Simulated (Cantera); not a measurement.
Predominance diagram of Fe at 900 K against the partial pressures of O₂ and H₂O (log10, bar). Cantera with NASA thermochemical tables; ideal gases at 1 bar, condensed phases pure. Candidates: Fe(α), FeO(s), Fe(OH)₂(s), Fe(OH)₃(s), Fe₂O₃(s), Fe₃O₄(s). Only these pure phases compete in this equilibrium. FeO: taken at fixed stoichiometry.

```
log p(H₂O) \ log p(O₂)
        columns: -39, -36.2, -33.4, -30.6, -27.9, -25.1, -22.3, -19.5, -16.7, -13.9, -11.1, -8.4, -5.6, -2.8, 0
      0  A A A A A A B C C C D D D D D
   -1.6  A A A A E E B C C C D D D D D
   -3.3  A A A E E E B C C C D D D D D
   -4.9  A A E E E E B C C C D D D D D
   -6.5  A E E E E E B C C C D D D D D
   -8.2  E E E E E E B C C C D D D D D
   -9.8  E E E E E E B C C C D D D D D
  -11.5  E E E E E E B C C C D D D D D
  -13.1  E E E E E E B C C C D D D D D
  -14.7  E E E E E E B C C C D D D D D
  -16.4  E E E E E E B C C C D D D D D
    -18  E E E E E E B C C C D D D D D
```

A: out of reach (another gas would pass 10 bar, or a non-metal would condense); B: FeO(s); C: Fe₃O₄(s); D: Fe₂O₃(s); E: Fe(α).
